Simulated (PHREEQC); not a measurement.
Part of a PHREEQC output (ion-association model, wateq4f.dat) (species under 1e-09 mol/kgw left out):

```
Initial solution 1.

-----------------------------Solution composition------------------------------

	Elements           Molality       Moles

	Ni                2.150e-05   2.150e-05
	P                 1.500e-02   1.500e-02
	S(6)              2.150e-05   2.150e-05

----------------------------Description of solution----------------------------

                                       pH  =   2.248      Charge balance
                                       pe  =   4.000
                        Activity of water  =   1.000
                 Ionic strength (mol/kgw)  =   6.228e-03
                       Mass of water (kg)  =   1.000e+00
                 Total alkalinity (eq/kg)  =  -1.500e-02
                       Temperature (°C)  =  90.00
                  Electrical balance (eq)  =   3.612e-18
 Percent error, 100*(Cat-|An|)/(Cat+|An|)  =   0.00
                               Iterations  =   9
                                  Total H  = 1.110574e+02
                                  Total O  = 5.556630e+01

----------------------------Distribution of species----------------------------

                                               Log       Log       Log    mole V
   Species          Molality    Activity  Molality  Activity     Gamma  cm³/mol

   H+              6.157e-03   5.651e-03    -2.211    -2.248    -0.037      0.00
   H2O             5.551e+01   9.996e-01     1.744    -0.000     0.000     18.66
Ni            2.150e-05
   Ni+2            2.148e-05   1.463e-05    -4.668    -4.835    -0.167     (0)
   NiSO4           2.033e-08   2.035e-08    -7.692    -7.691     0.001     (0)
P             1.500e-02
   H3PO4           8.829e-03   8.841e-03    -2.054    -2.053     0.001     (0)
   H2PO4-          6.171e-03   5.624e-03    -2.210    -2.250    -0.040     (0)
   HPO4-2          1.212e-07   8.333e-08    -6.916    -7.079    -0.163     (0)
S(6)          2.150e-05
   HSO4-           1.492e-05   1.357e-05    -4.826    -4.868    -0.041     (0)
   SO4-2           6.564e-06   4.509e-06    -5.183    -5.346    -0.163     (0)
   NiSO4           2.033e-08   2.035e-08    -7.692    -7.691     0.001     (0)

------------------------------Saturation indices-------------------------------

  Phase               SI** log IAP   log K(363 K,   1 atm)

  Bunsenite        -9.65     -0.34    9.31  NiO
  H2(g)           -12.50    -15.88   -3.38  H2
  H2O(g)           -0.13     -0.00    0.13  H2O
  Morenosite       -8.21    -10.18   -1.97  NiSO4:7H2O
  Ni(OH)2         -15.13     -0.34   14.79  Ni(OH)2
  Ni3(PO4)2       -16.63    -47.93  -31.30  Ni3(PO4)2
  Ni4(OH)6SO4     -43.20    -11.20   32.00  Ni4(OH)6SO4
  O2(g)           -40.29    -43.40   -3.11  O2
  Retgersite       -8.29    -10.18   -1.90  NiSO4:6H2O

**For a gas, SI = log10(fugacity). Fugacity = pressure * phi / 1 atm.
  For ideal gases, phi = 1.
```

What share of the S does its main species hold, and what mean charge does dissolved S carry?

HSO4- holds 69 % of the S; over all its species the charge per S is -1.30.

This is a speciation only: nothing precipitates in the calculation. H3PO4, which wateq4f.dat lacks, is added to it with the constant of phreeqc.dat. Constants without temperature data keep their 25 °C values here. The database has no phosphate complexes of Ni. Rows of some solids may be left out of the saturation table. The pe isn't typed and stays at its default of 4, so the indices of metals, sulfur and redox gases mean little. Solids whose constants lack an enthalpy keep their 25 °C log K in the table.
